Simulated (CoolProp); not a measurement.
Diethyl ether at 400.15 K and 13.1 MPa is throttled through a valve to 9.13 MPa with no heat exchange. Each further row changes one setting.

The numbers come from the reference Helmholtz-energy equation of state, Thol 2014 in CoolProp.

```json
[
 {"case": "as stated", "temperature change (K)": "+0.3", "final density (kg/m³)": "597"},
 {"case": "outlet pressure 2.74 MPa", "temperature change (K)": "+0.1", "final density (kg/m³)": "573"},
 {"case": "outlet pressure 11.9 MPa", "temperature change (K)": "+0.1", "final density (kg/m³)": "606"}
]
```
